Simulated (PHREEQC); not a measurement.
Part of a PHREEQC output (ion-association model, wateq4f.dat) (species under 1e-09 mol/kgw left out):

```
Initial solution 1.

-----------------------------Solution composition------------------------------

	Elements           Molality       Moles

	Cl                5.470e-01   5.470e-01
	Na                3.020e-03   3.020e-03
	S(-2)             2.900e-03   2.900e-03
	Zn                2.700e-01   2.700e-01

----------------------------Description of solution----------------------------

                                       pH  =   2.299      Charge balance
                                       pe  =   4.000
                        Activity of water  =   0.988
                 Ionic strength (mol/kgw)  =   6.600e-01
                       Mass of water (kg)  =   1.000e+00
                 Total alkalinity (eq/kg)  =  -3.980e-03
                       Temperature (°C)  =  25.00
                  Electrical balance (eq)  =   1.024e-15
 Percent error, 100*(Cat-|An|)/(Cat+|An|)  =   0.00
                               Iterations  =  11
                                  Total H  = 1.110222e+02
                                  Total O  = 5.550622e+01

----------------------------Distribution of species----------------------------

                                               Log       Log       Log    mole V
   Species          Molality    Activity  Molality  Activity     Gamma  cm³/mol

   H+              6.645e-03   5.019e-03    -2.178    -2.299    -0.122      0.00
   H2O             5.551e+01   9.876e-01     1.744    -0.005     0.000     18.07
Cl            5.470e-01
   Cl-             4.502e-01   2.812e-01    -0.347    -0.551    -0.204     (0)
   ZnCl+           5.476e-02   3.452e-02    -1.262    -1.462    -0.200     (0)
   ZnCl2           8.733e-03   1.017e-02    -2.059    -1.993     0.066     (0)
   ZnCl3-          5.089e-03   3.208e-03    -2.293    -2.494    -0.200     (0)
   ZnCl4-2         2.319e-03   4.522e-04    -2.635    -3.345    -0.710     (0)
   ZnOHCl          7.178e-08   8.356e-08    -7.144    -7.078     0.066     (0)
Na            3.020e-03
   Na+             3.020e-03   2.134e-03    -2.520    -2.671    -0.151     (0)
S(-2)         2.900e-03
   Zn(HS)2         1.332e-03   1.551e-03    -2.875    -2.809     0.066     (0)
   H2S             2.356e-04   2.742e-04    -3.628    -3.562     0.066     (0)
   HS-             1.023e-08   6.249e-09    -7.990    -8.204    -0.214     (0)
Zn            2.700e-01
   Zn+2            1.978e-01   4.560e-02    -0.704    -1.341    -0.637     (0)
   ZnCl+           5.476e-02   3.452e-02    -1.262    -1.462    -0.200     (0)
   ZnCl2           8.733e-03   1.017e-02    -2.059    -1.993     0.066     (0)
   ZnCl3-          5.089e-03   3.208e-03    -2.293    -2.494    -0.200     (0)
   ZnCl4-2         2.319e-03   4.522e-04    -2.635    -3.345    -0.710     (0)
   Zn(HS)2         1.332e-03   1.551e-03    -2.875    -2.809     0.066     (0)
   ZnOHCl          7.178e-08   8.356e-08    -7.144    -7.078     0.066     (0)
   ZnOH+           1.320e-08   9.838e-09    -7.879    -8.007    -0.128     (0)

------------------------------Saturation indices-------------------------------

  Phase               SI** log IAP   log K(298 K,   1 atm)

  H2(g)           -12.60    -15.75   -3.15  H2
  H2O(g)           -1.52     -0.01    1.51  H2O
  H2S(g)           -2.56     -3.56   -1.00  H2S
  Halite           -4.80     -3.22    1.58  NaCl
  O2(g)           -58.00    -60.89   -2.89  O2
  Sphalerite        4.37     -7.25  -11.62  ZnS
  Sulfur            4.20    -10.82  -15.03  S
  Wurtzite          2.44     -7.25   -9.68  ZnS
  Zincite(c)       -7.89      3.25   11.14  ZnO
  Zn(OH)2-a        -9.20      3.25   12.45  Zn(OH)2
  Zn(OH)2-b        -8.50      3.25   11.75  Zn(OH)2
  Zn(OH)2-c        -8.95      3.25   12.20  Zn(OH)2
  Zn(OH)2-e        -8.25      3.25   11.50  Zn(OH)2
  Zn(OH)2-g        -8.46      3.25   11.71  Zn(OH)2
  Zn2(OH)3Cl      -11.55      3.65   15.20  Zn2(OH)3Cl
  Zn5(OH)8Cl2     -27.96     10.54   38.50  Zn5(OH)8Cl2
  ZnCl2            -9.47     -2.44    7.03  ZnCl2
  ZnMetal         -35.10     -9.34   25.76  Zn
  ZnO(a)           -8.06      3.25   11.31  ZnO
  ZnS(a)            1.81     -7.25   -9.05  ZnS

**For a gas, SI = log10(fugacity). Fugacity = pressure * phi / 1 atm.
  For ideal gases, phi = 1.
```

Problem. What share of the S does its main species hold, and what mean charge does dissolved S carry?

Solution. Zn(HS)2 holds 92 % of the S; over all its species the charge per S is 0.00.

No solid was allowed to form. Saturation is exceeded, for instance for ZnS(a), Sphalerite (slow to form); the values hold only as long as no solid forms. The polysulfide entries of wateq4f.dat were taken out for this run. Rows of some solids may be left out of the saturation table. The pe isn't typed and stays at its default of 4, so the indices of metals, sulfur and redox gases mean little.
